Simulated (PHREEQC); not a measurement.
PHREEQC input (Pitzer model, pitzer.dat):

```
SOLUTION 1
  temp 78
  units mg/kgw
  pH 3.73
  Na 1510
  K 76.5
  Ca 228
  Mg 260
  Cl 1270
  S(6) 3000 as SO4
  Br 24.4
  Li 0.0775
END
```

Output (species under 1e-12 mol/kgw left out):

```
Initial solution 1.

-----------------------------Solution composition------------------------------

	Elements           Molality       Moles

	Br                3.054e-04   3.054e-04
	Ca                5.689e-03   5.689e-03
	Cl                3.582e-02   3.582e-02
	K                 1.957e-03   1.957e-03
	Li                1.117e-05   1.117e-05
	Mg                1.070e-02   1.070e-02
	Na                6.568e-02   6.568e-02
	S(6)              3.123e-02   3.123e-02

----------------------------Description of solution----------------------------

                                       pH  =   3.730
                                       pe  =   4.000
    Specific Conductance (µS/cm,  78°C)  = 22576
                        Density (g/cm³)  =   0.97837
                               Volume (L)  =   1.02862
                        Activity of water  =   0.998
                 Ionic strength (mol/kgw)  =   1.461e-01
                       Mass of water (kg)  =   1.000e+00
                 Total alkalinity (eq/kg)  =  -1.047e-03
                       Temperature (°C)  =  78.00
                  Electrical balance (eq)  =   2.883e-03
 Percent error, 100*(Cat-|An|)/(Cat+|An|)  =   1.45
                               Iterations  =   9
                         Gamma iterations  =   3
                      Osmotic coefficient  =   0.82226
                         Density of water  =   0.97302
                                  Total H  = 1.110135e+02
                                  Total O  = 5.563113e+01

----------------------------Distribution of species----------------------------

                                                    MacInnes  MacInnes
                                MacInnes       Log       Log       Log    mole V
   Species          Molality    Activity  Molality  Activity     Gamma  cm³/mol

   H+              2.609e-04   1.862e-04    -3.583    -3.730    -0.147      0.00
   OH-             1.861e-09   1.263e-09    -8.730    -8.899    -0.168     -3.85
   H2O             5.551e+01   9.978e-01     1.744    -0.001     0.000     18.52
Br            3.054e-04
   Br-             3.054e-04   2.231e-04    -3.515    -3.651    -0.136     25.01
Ca            5.689e-03
   Ca+2            5.689e-03   1.033e-03    -2.245    -2.986    -0.741    -17.53
Cl            3.582e-02
   Cl-             3.582e-02   2.588e-02    -1.446    -1.587    -0.141     17.97
K             1.957e-03
   K+              1.957e-03   1.431e-03    -2.708    -2.844    -0.136     10.31
Li            1.117e-05
   Li+             1.117e-05   8.369e-06    -4.952    -5.077    -0.125     -2.04
Mg            1.070e-02
   Mg+2            1.070e-02   2.341e-03    -1.971    -2.631    -0.660    -22.77
   MgOH+           1.346e-09   9.892e-10    -8.871    -9.005    -0.134     (0)
Na            6.568e-02
   Na+             6.568e-02   4.877e-02    -1.183    -1.312    -0.129      0.49
S(6)          3.123e-02
   SO4-2           3.044e-02   6.564e-03    -1.517    -2.183    -0.666     16.35
   HSO4-           7.865e-04   5.703e-04    -3.104    -3.244    -0.140     41.82

------------------------------Saturation indices-------------------------------

  Phase               SI** log IAP   log K(351 K,   1 atm)

  Arcanite         -6.38     -7.87   -1.49  K2SO4
  Bischofite       -9.75     -5.81    3.94  MgCl2:6H2O
  Brucite         -10.08    -20.43  -10.34  Mg(OH)2
  Carnallite      -14.58    -10.24    4.34  KMgCl3:6H2O
  Epsomite         -3.24     -4.82   -1.58  MgSO4:7H2O
  Glaserite       -11.07    -14.21   -3.14  NaK3(SO4)2
  Glauberite       -3.80     -9.98   -6.17  Na2Ca(SO4)2
  Goergeyite       -4.67    -33.72  -29.05  K2Ca5(SO4)6H2O
  Gypsum           -0.36     -5.17   -4.81  CaSO4:2H2O
  H2O(g)           -0.37     -0.00    0.37  H2O
  Halite           -4.51     -2.90    1.61  NaCl
  Hexahydrite      -3.10     -4.82   -1.72  MgSO4:6H2O
  Kainite          -9.05     -9.25   -0.19  KMgClSO4:3H2O
  Kieserite        -3.36     -4.81   -1.45  MgSO4:H2O
  Leonhardite      -3.93     -4.82   -0.89  MgSO4:4H2O
  Leonite          -8.71    -12.69   -3.98  K2Mg(SO4)2:4H2O
  MgCl2_2H2O      -16.62     -5.81   10.81  MgCl2:2H2O
  MgCl2_4H2O      -11.72     -5.81    5.91  MgCl2:4H2O
  Mirabilite       -5.00     -4.82    0.18  Na2SO4:10H2O
  Misenite        -49.61    -60.41  -10.81  K8H6(SO4)7
  Pentahydrite     -3.53     -4.82   -1.28  MgSO4:5H2O
  Polyhalite       -9.28    -23.02  -13.74  K2MgCa2(SO4)4:2H2O
  Portlandite     -15.59    -20.78   -5.19  Ca(OH)2
  Schoenite        -8.36    -12.69   -4.33  K2Mg(SO4)2:6H2O
  Sylvite          -5.69     -4.43    1.26  KCl
  Syngenite        -5.75    -13.04   -7.29  K2Ca(SO4)2:H2O
  Thenardite       -4.23     -4.81   -0.58  Na2SO4

**For a gas, SI = log10(fugacity). Fugacity = pressure * phi / 1 atm.
  For ideal gases, phi = 1.
```

Precipitation was switched off in this run. Species that the database lacks are ignored. At this temperature some constants are extrapolated from 25 °C, and those without enthalpy data are left unchanged. Rows of some solids may be left out of the saturation table. The pe isn't typed and stays at its default of 4, so the indices of metals, sulfur and redox gases mean little. Solids whose constants lack an enthalpy keep their 25 °C log K in the table.
